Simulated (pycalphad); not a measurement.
An equivalent pycalphad script:

```python
from pycalphad import Database, equilibrium, calculate, variables as v
import numpy as np
db = Database('COST507.tdb')
comps = ['MG', 'CU', 'AL', 'SI', 'VA']
phases = ['ALCU_DELTA', 'ALCU_EPSILON', 'ALCU_ETA', 'ALCU_PRIME', 'ALCU_THETA', 'ALCU_ZETA', 'ALMG_BETA', 'ALMG_EPS', 'ALMG_GAMMA', 'BCC_A2', 'CU19SI6_ETA', 'CU33SI7_DELTA', 'CU4SI_EPSILON', 'CU56SI11_GAMMA', 'CUMG2', 'CUMGSI_SIGMA', 'CUMGSI_TAU', 'DIAMOND_A4', 'FCC_A1', 'GAMMA_D83', 'GAMMA_H', 'HCP_A3', 'LAVES_C15', 'LAVES_C36', 'LIQUID', 'MG2SI', 'QPHASE', 'SPHASE', 'TAU', 'VPHASE']
eq = equilibrium(db, comps, phases, {v.X('CU'): 0.0048, v.X('AL'): 0.0018, v.X('SI'): 0.1503, v.T: np.arange(1650, 349, -40), v.P: 101325, v.N: 1}, output=['HM', 'SM'])
```

All values are pycalphad results on the COST 507 light-alloy database (1999) (1 atm), not direct measurements. No gas phase is included, though pure Mg would boil below 1377 °C. These are 1990s assessments: newer ones move some temperatures and phases. The system is extrapolated from its subsystems; higher-order compounds may be missing. Phase fractions are per mole of atoms. Kinetics are ignored, which matters at the lower temperatures.

Results at three of the temperatures:

```
T = 1610.00 K, P = 101325 Pa, N = 1 mol of atoms
G = -104297 J/mol, H = 46244 J/mol, S = 93.50 J/(mol K)  (SER reference)
chemical potentials (J/mol): Mg -102050, Cu -196057, Al -173074, Si -113146
phase             fraction      x(Mg)      x(Cu)      x(Al)      x(Si)
LIQUID              1.0000     0.8431     0.0048     0.0018     0.1503
```

```
T = 1290.00 K, P = 101325 Pa, N = 1 mol of atoms
G = -75511 J/mol, H = 35604 J/mol, S = 86.14 J/(mol K)  (SER reference)
chemical potentials (J/mol): Mg -73098, Cu -156005, Al -131906, Si -85803
phase             fraction      x(Mg)      x(Cu)      x(Al)      x(Si)
LIQUID              1.0000     0.8431     0.0048     0.0018     0.1503
```

```
T = 730.00 K, P = 101325 Pa, N = 1 mol of atoms
G = -36959 J/mol, H = 1185 J/mol, S = 52.25 J/(mol K)  (SER reference)
chemical potentials (J/mol): Mg -29692, Cu -57108, Al -62826, Si -76772
phase             fraction      x(Mg)      x(Cu)      x(Al)      x(Si)
HCP_A3              0.5384     0.9990    0.00035   0.000646   7.47e-07
MG2SI               0.4509     0.6667       none       none     0.3333
LAVES_C15           0.0076     0.3363     0.4700     0.1921     0.0016
CUMG2               0.0032     0.6667     0.3333       none       none
```

Changes of the phase set, refined by bisection:

| T (°C) | phases above | phases below |
|---|---|---|
| 959.2 | LIQUID | LIQUID + MG2SI |
| 630.7 | LIQUID + MG2SI | HCP_A3 + LIQUID + MG2SI |
| 498.1 | HCP_A3 + LIQUID + MG2SI | HCP_A3 + LAVES_C15 + LIQUID + MG2SI |
| 473.8 | HCP_A3 + LAVES_C15 + LIQUID + MG2SI | CUMG2 + HCP_A3 + LAVES_C15 + MG2SI |

Database names, with the compositions (at.%) that they take in these runs: MG2SI: Mg 67 Si 33; LAVES_C15: Cu 45-47 Mg 33 Al 19-22; CUMG2: Mg 67 Cu 33. HCP_A3 is hcp. An entry "none" or "no" means that the model of the phase leaves that element out.
